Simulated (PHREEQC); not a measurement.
PHREEQC input (ion-association model, phreeqc.dat):

```
SOLUTION_MASTER_SPECIES
  Tma  Tma+  0  Tma  74.145  # tetramethylammonium, taken as a free cation
SOLUTION_SPECIES
  Tma+ = Tma+
    -log_k 0
    -gamma 4.0 0
SOLUTION 1
  temp 5
  units mol/kgw
  pH 7 charge
  F 0.309516
  Tma 0.049
  Si 8.6e-05
  Cl 0.25
END
```

Output:

```
Initial solution 1.

-----------------------------Solution composition------------------------------

	Elements           Molality       Moles

	Cl                2.500e-01   2.500e-01
	F                 3.095e-01   3.095e-01
	Si                8.600e-05   8.600e-05
	Tma               4.900e-02   4.900e-02

----------------------------Description of solution----------------------------

                                       pH  =   0.786      Charge balance
                                       pe  =   4.000
    Specific Conductance (µS/cm,   5°C)  = 41527
                        Density (g/cm³)  =   1.01100
                               Volume (L)  =   1.00781
                        Activity of water  =   0.986
                 Ionic strength (mol/kgw)  =   2.554e-01
                       Mass of water (kg)  =   1.000e+00
                 Total alkalinity (eq/kg)  =  -5.105e-01
                       Temperature (°C)  =   5.00
                  Electrical balance (eq)  =  -6.953e-13
 Percent error, 100*(Cat-|An|)/(Cat+|An|)  =  -0.00
                               Iterations  =  12
                                  Total H  = 1.115226e+02
                                  Total O  = 5.550622e+01

----------------------------Distribution of species----------------------------

                                               Log       Log       Log    mole V
   Species          Molality    Activity  Molality  Activity     Gamma  cm³/mol

   H+              2.063e-01   1.636e-01    -0.686    -0.786    -0.101      0.00
   OH-             1.619e-14   1.124e-14   -13.791   -13.949    -0.159     -4.87
   H2O             5.551e+01   9.862e-01     1.744    -0.006     0.000     18.02
Cl            2.500e-01
   Cl-             2.500e-01   1.761e-01    -0.602    -0.754    -0.152     17.36
F             3.095e-01
   HF              3.014e-01   3.197e-01    -0.521    -0.495     0.026     11.23
   F-              2.648e-03   1.838e-03    -2.577    -2.736    -0.159     -1.56
   HF2-            2.459e-03   1.831e-03    -2.609    -2.737    -0.128     20.95
   SiF6-2          8.600e-05   2.433e-05    -4.066    -4.614    -0.548     41.90
H(0)          4.423e-13
   H2              2.211e-13   2.345e-13   -12.655   -12.630     0.026     28.63
O(0)          0.000e+00
   O2              0.000e+00   0.000e+00   -74.077   -74.051     0.026     28.29
Si            8.600e-05
   SiF6-2          8.600e-05   2.433e-05    -4.066    -4.614    -0.548     41.90
   H4SiO4          7.213e-17   7.650e-17   -16.142   -16.116     0.026     54.40
   H3SiO4-         4.399e-26   3.109e-26   -25.357   -25.507    -0.151     27.42
   H2SiO4-2        1.007e-38   2.977e-39   -37.997   -38.526    -0.529     (0)
Tma           4.900e-02
   Tma+            4.900e-02   3.464e-02    -1.310    -1.460    -0.151     (0)

------------------------------Saturation indices-------------------------------

  Phase               SI** log IAP   log K(278 K,   1 atm)

  Chalcedony      -12.30    -16.10   -3.80  SiO2
  H2(g)            -9.60    -12.63   -3.03  H2
  H2O(g)           -2.06     -0.01    2.06  H2O
  O2(g)           -71.34    -74.05   -2.71  O2
  Quartz          -11.81    -16.10   -4.30  SiO2
  SiO2(a)         -13.22    -16.10   -2.89  SiO2

**For a gas, SI = log10(fugacity). Fugacity = pressure * phi / 1 atm.
  For ideal gases, phi = 1.
```

Precipitation was switched off in this run. (CH3)4N+ isn't in the database: it is added as a free cation with an ion size of 4 Å. Constants without temperature data keep their 25 °C values here. SiF6-2 is the database's only silicon fluoride. Rows of some solids may be left out of the saturation table. The pe isn't typed and stays at its default of 4, so the indices of metals, sulfur and redox gases mean little. The printed conductance leaves out ions that have no diffusion coefficient in the database. Solids whose constants lack an enthalpy keep their 25 °C log K in the table.
